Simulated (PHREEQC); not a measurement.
**Brine: an equilibrium model**

Dissolve 4.5 mol/kgw LiCl, 0.44 mol/kgw MgSO4 and 0.00084 mol/kgw H4SiO4 at 25 °C. Closed to the air; pH follows from the charge balance.

The numbers come from PHREEQC with the Pitzer model, pitzer.dat.

Task: Give the saturation index SI = log(IAP/K) of Brucite (Mg(OH)2), Epsomite (MgSO4:7H2O), Hexahydrite (MgSO4:6H2O), Kieserite (MgSO4:H2O), before anything precipitates. Which could form?

Result: Brucite -5.43; Epsomite -1.15; Hexahydrite -1.30; Kieserite -1.99. All of them are undersaturated. (pH 5.70.)

In brines, pH and single-ion activities rest on the MacInnes convention.
